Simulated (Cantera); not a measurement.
A Cantera script and what it prints.

```python
import numpy as np
import cantera as ct

gas_names = """
    O2 H2O
""".split()
cond_names = """
    Fe(c) FeO(s) Fe(OH)2(s) Fe(OH)3(s) Fe2O3(s) Fe3O4(s)
""".split()


# ... load() reads the species with a 1 bar reference pressure and builds the phases ...
species = {s.name: s for s in load("nasa_gas.yaml", gas_names) + load("nasa_condensed.yaml", cond_names)}
T = 1400
g = {n: (s.thermo.h(T) - T * s.thermo.s(T)) / (ct.gas_constant * T * np.log(10)) for n, s in species.items()}
valid = cond_names  # the entries whose range holds T


def stable(la, lb):
    # potentials (over RT ln 10) of the two non-metals from log10 p(O2) and log10 p(H2O) in bar
    mu = {}
    mu["O"] = (g["O2"] + la) / 2
    mu["H"] = (g["H2O"] + lb - 1 * mu["O"]) / 2
    cost = {}
    for n in valid:
        c = species[n].composition
        cost[n] = (g[n] - sum(c.get(e, 0) * m for e, m in mu.items())) / c["Fe"]
    return min(cost, key=cost.get)


results = []
for lb in [1, -0.4, -1.8, -3.2, -4.5, -5.9, -7.3, -8.7, -10.1, -11.5, -12.8, -14.2, -15.6, -17]:
    row = [stable(la, lb) for la in [-13, -12.2, -11.5, -10.7, -9.9, -9.2, -8.4, -7.6, -6.9, -6.1, -5.4, -4.6, -3.8, -3.1, -2.3, -1.5, -0.8, 0]]
    results.append(row)
    print(f"{lb:6.1f}  " + " ".join(f"{valid.index(n):x}" for n in row))
print("key: " + ", ".join(f"{i:x} {n}" for i, n in enumerate(valid)))
```

It prints:

```
   1.0  1 1 1 1 1 5 5 5 5 5 5 5 5 4 4 4 4 4
  -0.4  1 1 1 1 1 5 5 5 5 5 5 5 5 4 4 4 4 4
  -1.8  1 1 1 1 1 5 5 5 5 5 5 5 5 4 4 4 4 4
  -3.2  1 1 1 1 1 5 5 5 5 5 5 5 5 4 4 4 4 4
  -4.5  1 1 1 1 1 5 5 5 5 5 5 5 5 4 4 4 4 4
  -5.9  1 1 1 1 1 5 5 5 5 5 5 5 5 4 4 4 4 4
  -7.3  1 1 1 1 1 5 5 5 5 5 5 5 5 4 4 4 4 4
  -8.7  1 1 1 1 1 5 5 5 5 5 5 5 5 4 4 4 4 4
 -10.1  1 1 1 1 1 5 5 5 5 5 5 5 5 4 4 4 4 4
 -11.5  1 1 1 1 1 5 5 5 5 5 5 5 5 4 4 4 4 4
 -12.8  1 1 1 1 1 5 5 5 5 5 5 5 5 4 4 4 4 4
 -14.2  1 1 1 1 1 5 5 5 5 5 5 5 5 4 4 4 4 4
 -15.6  1 1 1 1 1 5 5 5 5 5 5 5 5 4 4 4 4 4
 -17.0  1 1 1 1 1 5 5 5 5 5 5 5 5 4 4 4 4 4
key: 0 Fe(c), 1 FeO(s), 2 Fe(OH)2(s), 3 Fe(OH)3(s), 4 Fe2O3(s), 5 Fe3O4(s)
```

Cantera with NASA thermochemical tables; ideal gases at 1 bar, condensed phases pure. FeO: taken at fixed stoichiometry. Part of the grid cannot be reached: there another gas would pass 10 bar, or a non-metal would condense.
